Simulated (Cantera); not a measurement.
Cantera run:

```python
import numpy as np
import cantera as ct

gas_names = [...]  # 123 gases of nasa_gas.yaml made of C, H, O, Si
cond_names = """
    C(gr) C6H6(L) C7H8(L) C8H18(L),n-octa H2O(s) H2O(L) Si(cr) Si(L) SiC(b) SiO2(Lqz) SiO2(hqz) SiO2(L)
""".split()


# ... load() reads the species with a 1 bar reference pressure and builds the phases ...
atoms = {
    'TEOS': {'Si': 1, 'C': 8, 'H': 20, 'O': 4},
    'O3': {'O': 3},
    'H2': {'H': 2},
}
top_T = {'C(gr)': 4500, 'SiC(b)': 3050}  # K; cautious upper limits of use, not melting points


# ... equilibrate(T, P, feed) seeds the gas with the atoms and calls Mixture.equilibrate('TP', solver="vcs", rtol=1e-11, max_steps=5000) ...
results = []
feed = {'TEOS': 1, 'O3': 0.98, 'H2': 7.3}  # mol
for P in [5, 26, 140, 710, 3700, 19000, 100000]:
    for T in [925, 1000, 1075, 1150, 1225, 1300, 1375, 1450, 1525, 1600, 1675]:
        mix = equilibrate(T, P, feed)
        results.append((T, P, feed, dict(zip(mix.species_names, mix.species_moles))))

for T, P, feed, n in results:
    print(f"{T:7g} {P:10.4g}  " + (" + ".join(c for c in cond_names if n.get(c, 0) > 1e-12) or "gas only"))
```

Result:

```
    925          5  C(gr) + SiO2(hqz)
   1000          5  C(gr) + SiO2(hqz)
   1075          5  C(gr) + SiO2(hqz)
   1150          5  C(gr) + SiC(b)
   1225          5  C(gr) + SiC(b)
   1300          5  C(gr) + SiC(b)
   1375          5  C(gr) + SiC(b)
   1450          5  C(gr) + SiC(b)
   1525          5  C(gr) + SiC(b)
   1600          5  C(gr) + SiC(b)
   1675          5  C(gr) + SiC(b)
    925         26  C(gr) + SiO2(hqz)
   1000         26  C(gr) + SiO2(hqz)
   1075         26  C(gr) + SiO2(hqz)
   1150         26  C(gr) + SiO2(hqz)
   1225         26  C(gr) + SiC(b)
   1300         26  C(gr) + SiC(b)
   1375         26  C(gr) + SiC(b)
   1450         26  C(gr) + SiC(b)
   1525         26  C(gr) + SiC(b)
   1600         26  C(gr) + SiC(b)
   1675         26  C(gr) + SiC(b)
    925        140  C(gr) + SiO2(hqz)
   1000        140  C(gr) + SiO2(hqz)
   1075        140  C(gr) + SiO2(hqz)
   1150        140  C(gr) + SiO2(hqz)
   1225        140  C(gr) + SiO2(hqz)
   1300        140  C(gr) + SiC(b)
   1375        140  C(gr) + SiC(b)
   1450        140  C(gr) + SiC(b)
   1525        140  C(gr) + SiC(b)
   1600        140  C(gr) + SiC(b)
   1675        140  C(gr) + SiC(b)
    925        710  C(gr) + SiO2(hqz)
   1000        710  C(gr) + SiO2(hqz)
   1075        710  C(gr) + SiO2(hqz)
   1150        710  C(gr) + SiO2(hqz)
   1225        710  C(gr) + SiO2(hqz)
   1300        710  C(gr) + SiO2(hqz)
   1375        710  C(gr) + SiC(b)
   1450        710  C(gr) + SiC(b)
   1525        710  C(gr) + SiC(b)
   1600        710  C(gr) + SiC(b)
   1675        710  C(gr) + SiC(b)
    925       3700  C(gr) + SiO2(hqz)
   1000       3700  C(gr) + SiO2(hqz)
   1075       3700  C(gr) + SiO2(hqz)
   1150       3700  C(gr) + SiO2(hqz)
   1225       3700  C(gr) + SiO2(hqz)
   1300       3700  C(gr) + SiO2(hqz)
   1375       3700  C(gr) + SiO2(hqz)
   1450       3700  C(gr) + SiC(b) + SiO2(hqz)
   1525       3700  C(gr) + SiC(b)
   1600       3700  C(gr) + SiC(b)
   1675       3700  C(gr) + SiC(b)
    925    1.9e+04  C(gr) + SiO2(hqz)
   1000    1.9e+04  C(gr) + SiO2(hqz)
   1075    1.9e+04  C(gr) + SiO2(hqz)
   1150    1.9e+04  C(gr) + SiO2(hqz)
   1225    1.9e+04  C(gr) + SiO2(hqz)
   1300    1.9e+04  C(gr) + SiO2(hqz)
   1375    1.9e+04  C(gr) + SiO2(hqz)
   1450    1.9e+04  C(gr) + SiO2(hqz)
   1525    1.9e+04  C(gr) + SiO2(hqz)
   1600    1.9e+04  C(gr) + SiC(b)
   1675    1.9e+04  C(gr) + SiC(b)
    925      1e+05  C(gr) + SiO2(hqz)
   1000      1e+05  C(gr) + SiO2(hqz)
   1075      1e+05  C(gr) + SiO2(hqz)
   1150      1e+05  C(gr) + SiO2(hqz)
   1225      1e+05  C(gr) + SiO2(hqz)
   1300      1e+05  C(gr) + SiO2(hqz)
   1375      1e+05  C(gr) + SiO2(hqz)
   1450      1e+05  C(gr) + SiO2(hqz)
   1525      1e+05  C(gr) + SiO2(hqz)
   1600      1e+05  C(gr) + SiO2(hqz)
   1675      1e+05  C(gr) + SiC(b) + SiO2(hqz)
```

Method: chemical equilibrium by Gibbs-energy minimisation in Cantera with the NASA 1993 tables (ideal gas, pure condensed phases). The feed counts by its element totals alone. Mutual solubility and eutectic melting of coexisting phases are not modelled. The tables hold silica as quartz up to 1696 K and as liquid above; real silica turns to tridymite and cristobalite and melts near 1996 K.
